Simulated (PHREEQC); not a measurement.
PHREEQC input (ion-association model, phreeqc.dat):

```
SOLUTION 1
  temp 25
  units mol/kgw
  pH 7 charge
  N(5) 0.642
  K 0.99
  P 0.36
  C(4) 1 CO2(g) -3.4
END
```

Output (species under 1e-10 mol/kgw left out):

```
Initial solution 1.

-----------------------------Solution composition------------------------------

	Elements           Molality       Moles

	C(4)              1.080e-05   1.080e-05  Equilibrium with CO2(g)
	K                 9.900e-01   9.900e-01
	N(5)              6.420e-01   6.420e-01
	P                 3.600e-01   3.600e-01

----------------------------Description of solution----------------------------

                                       pH  =   3.360      Charge balance
                                       pe  =   4.000
    Specific Conductance (µS/cm,  25°C)  = 82264
                        Density (g/cm³)  =   1.06540
                               Volume (L)  =   1.04510
                        Activity of water  =   0.966
                 Ionic strength (mol/kgw)  =   9.907e-01
                       Mass of water (kg)  =   1.000e+00
                 Total alkalinity (eq/kg)  =  -1.200e-02
                       Total CO2 (mol/kg)  =   1.080e-05
                       Temperature (°C)  =  25.00
                  Electrical balance (eq)  =  -2.991e-15
 Percent error, 100*(Cat-|An|)/(Cat+|An|)  =  -0.00
                               Iterations  =  15
                                  Total H  = 1.117444e+02
                                  Total O  = 5.887224e+01

----------------------------Distribution of species----------------------------

                                               Log       Log       Log    mole V
   Species          Molality    Activity  Molality  Activity     Gamma  cm³/mol

   H+              5.868e-04   4.362e-04    -3.232    -3.360    -0.129      0.00
   H2O             5.551e+01   9.661e-01     1.744    -0.015     0.000     18.07
C(4)          1.080e-05
   CO2             1.078e-05   1.355e-05    -4.967    -4.868     0.099     34.43
   HCO3-           2.036e-08   1.334e-08    -7.691    -7.875    -0.184     27.87
K             9.900e-01
   K+              9.899e-01   5.939e-01    -0.004    -0.226    -0.222      9.84
   KHPO4-          5.737e-05   3.760e-05    -4.241    -4.425    -0.184     40.15
N(5)          6.420e-01
   NO3-            6.420e-01   3.558e-01    -0.192    -0.449    -0.256     30.49
P             3.600e-01
   H2PO4-          3.481e-01   2.281e-01    -0.458    -0.642    -0.184     35.24
   H3PO4           1.166e-02   1.465e-02    -1.933    -1.834     0.099     47.41
   HPO4-2          1.915e-04   3.246e-05    -3.718    -4.489    -0.771     10.35
   KHPO4-          5.737e-05   3.760e-05    -4.241    -4.425    -0.184     40.15

------------------------------Saturation indices-------------------------------

  Phase               SI** log IAP   log K(298 K,   1 atm)

  CO2(g)           -3.40     -4.87   -1.47  CO2	 Pressure   0.0 atm, phi 1.000
  H2(g)           -14.77    -17.87   -3.10  H2
  H2O(g)           -1.52     -0.01    1.50  H2O
  O2(g)           -53.78    -56.67   -2.89  O2

**For a gas, SI = log10(fugacity). Fugacity = pressure * phi / 1 atm.
  For ideal gases, phi = 1.
```

Precipitation was switched off in this run. Ionic strength above about 0.7 mol/kgw puts this run outside the model's range. Species that the database lacks are ignored. Rows of some solids may be left out of the saturation table. The pe isn't typed and stays at its default of 4, so the indices of metals, sulfur and redox gases mean little.
